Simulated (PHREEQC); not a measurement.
NaF is added in steps, without added water, to 1 kg of water holding 13 mmol/kgw Cu(BF4)2 and 0.78 mmol/kgw HCl, at 25 °C. O2 is buffered at 0.21 atm. The system is closed to CO2. Only these solids could form: Tenorite, Atacamite, Halite, CuF2:2H2O.

Base run: PHREEQC, ion-association model, wateq4f.dat. Each further column changes one thing. The table gives CuF+ (mol/kgw).

```
NaF added (mol)      base  HCl replaced by CuCl2 at the same molality  HCl from 0.00078 to 7.8e-05 mol/kgw  temperature from 25 to 70 °C  no solid may form
---------------  --------  ------------------------------------------  -----------------------------------  ----------------------------  -----------------
0                0.000267                                    0.000323                             0.000305                      0.000415           0.000267
0.05425           0.00345                                     0.00367                              0.00349                       0.00414            0.00345
0.1008            0.00487                                     0.00516                              0.00490                       0.00458            0.00487
0.155             0.00588                                     0.00624                              0.00590                       0.00420            0.00588
0.2092            0.00540                                     0.00541                              0.00537                       0.00369            0.00657
0.2557            0.00460                                     0.00461                              0.00459                       0.00325            0.00700
0.31              0.00393                                     0.00394                              0.00392                       0.00277            0.00740
```

Real BF4- forms and hydrolyses slowly; the run takes it at equilibrium. Away from 25 °C the constants follow the database's enthalpies or fits; those with neither stay at their 25 °C values. In at least one series the solution becomes supersaturated in solids that the run did not let form, among them CuF2:2H2O.
